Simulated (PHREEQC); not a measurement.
Make-up at 70 °C: 0.0024 mol/kgw NH4Cl and 0.051 mol/kgw Na2HPO4. It is in equilibrium with CO2 at log p = -1 (atm). Otherwise closed; pH follows from the charge balance.

Equilibrium calculation in PHREEQC: ion-association model, phreeqc.dat.

Each row changes one thing in this solution. No solid was allowed to form.

```csv
case,pH,ionic strength (mol/kgw),HCO3- (mol/kgw),NH4+ (mol/kgw),CO2 (mol/kgw),NH3 (mol/kgw)
as made,7.14,0.137,0.0128,0.00222,0.00138,0.000183
temperature from 70 to 35 °C,7.03,0.132,0.0181,0.00238,0.00257,2.01e-5
Na2HPO4 left out,4.57,0.00243,2.76e-5,0.00240,0.00142,7.45e-7
Na2HPO4 replaced by NaF at the same molality,5.64,0.0525,0.000378,0.00239,0.00141,7.19e-6
0.01 mol/kgw KOH added,7.30,0.150,0.0186,0.00215,0.00138,0.000252
diluted 2-fold with water,7.02,0.0668,0.00916,0.00112,0.00140,7.80e-5
Na2HPO4 from 0.051 to 0.0255 mol/kgw,7.02,0.0679,0.00911,0.00225,0.00140,0.000155
```

Constants without temperature data keep their 25 °C values here.
